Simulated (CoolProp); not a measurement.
A single-stage vapour-compression cycle with the fluid: evaporating at 203.15 K (dew point), condensing at 266.15 K (bubble point), superheat 8 K, subcooling 8 K, compressor efficiency 0.85, no pressure losses. The same conditions are run with several fluids, on thermodynamics alone (safety and materials aside).

Values from CoolProp's reference Helmholtz-energy equation of state of each fluid (R22: Kamei 1995; R115: Lemmon 2016; R1234yf: Lemmon 2022; CH3F (R41): Lemmon 2006; CHF3 (R23): Penoncello 2003; propylene: Lemmon 2013).

**Question.** Rank R22, R115, R1234yf, CH3F (R41), CHF3 (R23), propylene by cooling COP, highest first.

**Answer.** propylene (2.23), R1234yf (2.21), R22 (2.19), R115 (2.13), CH3F (R41) (2.02), CHF3 (R23) (1.98)

```json
[
 {"fluid": "R22", "pressure ratio": "19.2", "discharge temperature (K)": "356.9", "refrigerating effect (kJ/kg)": "195", "volumetric capacity (kJ/m³)": "199"},
 {"fluid": "R115", "pressure ratio": "17.6", "discharge temperature (K)": "282.5", "refrigerating effect (kJ/kg)": "89.7", "volumetric capacity (kJ/m³)": "159"},
 {"fluid": "R1234yf", "pressure ratio": "22.2", "discharge temperature (K)": "295.7", "refrigerating effect (kJ/kg)": "141", "volumetric capacity (kJ/m³)": "103"},
 {"fluid": "CH3F (R41)", "pressure ratio": "10.7", "discharge temperature (K)": "382.4", "refrigerating effect (kJ/kg)": "364", "volumetric capacity (kJ/m³)": "1170"},
 {"fluid": "CHF3 (R23)", "pressure ratio": "10.6", "discharge temperature (K)": "340.6", "refrigerating effect (kJ/kg)": "160", "volumetric capacity (kJ/m³)": "1300"},
 {"fluid": "propylene", "pressure ratio": "14.6", "discharge temperature (K)": "327.3", "refrigerating effect (kJ/kg)": "350", "volumetric capacity (kJ/m³)": "274"}
]
```
